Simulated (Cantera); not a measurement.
Input (Python, Cantera) and output of one run.

```python
import numpy as np
import cantera as ct

gas_names = """
    O2 N2
""".split()
cond_names = """
    B(b) BN(s) B2O3(L)
""".split()


def load(file, names, dense=False):
    # The tables refer to 1 bar. Condensed volumes are neglected.
    table = {s.name: s for s in ct.Species.list_from_file(file)}
    out = []
    for n in names:
        d = dict(table[n].input_data)
        d["thermo"] = dict(d["thermo"], **{"reference-pressure": 1e5})
        if dense:
            d["equation-of-state"] = {"model": "constant-volume", "density": "1e6 g/cm^3"}
        out.append(ct.Species.from_dict(d))
    return out


species = {s.name: s for s in load("nasa_gas.yaml", gas_names) + load("nasa_condensed.yaml", cond_names)}
T = 1625
g = {n: (s.thermo.h(T) - T * s.thermo.s(T)) / (ct.gas_constant * T * np.log(10)) for n, s in species.items()}
valid = cond_names  # the entries whose range holds T


def stable(la, lb):
    # potentials (over RT ln 10) of the two non-metals from log10 p(O2) and log10 p(N2) in bar
    mu = {}
    mu["O"] = (g["O2"] + la) / 2
    mu["N"] = (g["N2"] + lb) / 2
    cost = {}
    for n in valid:
        c = species[n].composition
        cost[n] = (g[n] - sum(c.get(e, 0) * m for e, m in mu.items())) / c["B"]
    return min(cost, key=cost.get)


results = []
for lb in [1, -0.1, -1.2, -2.2, -3.3, -4.4, -5.5, -6.6, -7.7, -8.8, -9.8, -10.9, -12]:
    row = [stable(la, lb) for la in [-22, -20.8, -19.7, -18.6, -17.4, -16.2, -15.1, -14, -12.8, -11.6, -10.5, -9.4, -8.2, -7, -5.9, -4.8, -3.6, -2.5, -1.3, -0.2, 1]]
    results.append(row)
    print(f"{lb:6.1f}  " + " ".join(f"{valid.index(n):x}" for n in row))
print("key: " + ", ".join(f"{i:x} {n}" for i, n in enumerate(valid)))
```

Result:

```
   1.0  1 1 1 1 1 1 1 1 2 2 2 2 2 2 2 2 2 2 2 2 2
  -0.1  1 1 1 1 1 1 1 2 2 2 2 2 2 2 2 2 2 2 2 2 2
  -1.2  1 1 1 1 1 1 2 2 2 2 2 2 2 2 2 2 2 2 2 2 2
  -2.2  1 1 1 1 1 1 2 2 2 2 2 2 2 2 2 2 2 2 2 2 2
  -3.3  1 1 1 1 1 2 2 2 2 2 2 2 2 2 2 2 2 2 2 2 2
  -4.4  1 1 1 1 1 2 2 2 2 2 2 2 2 2 2 2 2 2 2 2 2
  -5.5  1 1 1 1 2 2 2 2 2 2 2 2 2 2 2 2 2 2 2 2 2
  -6.6  1 1 1 2 2 2 2 2 2 2 2 2 2 2 2 2 2 2 2 2 2
  -7.7  0 0 0 2 2 2 2 2 2 2 2 2 2 2 2 2 2 2 2 2 2
  -8.8  0 0 0 2 2 2 2 2 2 2 2 2 2 2 2 2 2 2 2 2 2
  -9.8  0 0 0 2 2 2 2 2 2 2 2 2 2 2 2 2 2 2 2 2 2
 -10.9  0 0 0 2 2 2 2 2 2 2 2 2 2 2 2 2 2 2 2 2 2
 -12.0  0 0 0 2 2 2 2 2 2 2 2 2 2 2 2 2 2 2 2 2 2
key: 0 B(b), 1 BN(s), 2 B2O3(L)
```

Source: NASA polynomial tables (part measured, part estimated), evaluated in Cantera.
